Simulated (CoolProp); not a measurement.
A simple Rankine cycle with diethyl ether: condensing at 318.15 K, boiler at 1.54 MPa, turbine inlet 429.9 K, turbine efficiency 0.65, pump efficiency 0.8, no recuperator. Each further row changes one setting.

Computed with CoolProp (reference Helmholtz-energy equation of state, Thol 2014).

```csv
case,thermal efficiency (%),net work (kJ/kg),heat in (kJ/kg),turbine exit temperature (K),volume ratio over the turbine
as stated,11.1,58.1,522,379.9,12.0
turbine inlet 449.9 K,11.0,62.8,570,[?],11.5
condensing temperature 310.15 K,12.0,64.9,[?],375.8,15.6
boiler pressure 1.08 MPa,9.8,52.6,538,391.2,[?]
turbine efficiency 0.55,9.3,48.7,522,384.7,12.1
```

Task: Some entries are withheld; supply them.

Result: 
- turbine inlet 449.9 K, turbine exit temperature (K): 402.3
- condensing temperature 310.15 K, heat in (kJ/kg): 541
- boiler pressure 1.08 MPa, volume ratio over the turbine: 7.79
